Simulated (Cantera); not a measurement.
Cantera with NASA thermochemical tables; ideal gases at 1 bar, condensed phases pure. Values are per mole of reaction as written; species without (g) are pure solids or liquids, kept so even where they would boil at 1 bar.

Problem. Between 300 and 1373 K, where is each reaction favourable under standard conditions?
- PbO(g) + Cl₂(g) = PbCl₂ + O(g)

Solution. 
- PbO(g) + Cl₂(g) = PbCl₂ + O(g): ΔG° is -131 kJ at 300 K and -8 kJ at 1373 K; it stays negative (K > 1). ΔH° is -108 kJ and ΔS° -72 J/K at 1373 K.
